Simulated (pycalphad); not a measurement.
Computed with pycalphad from the COST 507 light-alloy database (1999), at 1 atm. The database dates from 1999; later assessments differ in places, in temperatures and in the compounds included. Phase fractions are per mole of atoms.

Problem. Give the equilibrium state of Mg-14.53Si-1.47Cu (at.%) at 427 °C.

Solution. hcp, fraction 0.520, with <0.01 Si, 0.02 Cu at.%; MG2SI, fraction 0.436, with 33.3 Si, no Cu at.%; CUMG2, fraction 0.044, with no Si, 33.3 Cu at.%.

Problem. Give the equilibrium state of Mg-14.53Si-1.47Cu (at.%) at 527 °C.

Solution. 
```
T = 800.00 K, P = 101325 Pa, N = 1 mol of atoms
G = -40752 J/mol, H = 4375 J/mol, S = 56.41 J/(mol K)  (SER reference)
chemical potentials (J/mol): Mg -33763, Si -78659, Cu -65430
phase             fraction      x(Mg)      x(Si)      x(Cu)
HCP_A3              0.4529     0.9996   3.64e-06    0.00038
MG2SI               0.4301     0.6667     0.3333       none
LIQUID              0.1170     0.8594     0.0164     0.1242
```

Database names, with the compositions (at.%) that they take in these runs: MG2SI: Mg 67 Si 33; CUMG2: Mg 67 Cu 33. HCP_A3 is hcp. An entry "none" or "no" means that the model of the phase leaves that element out.
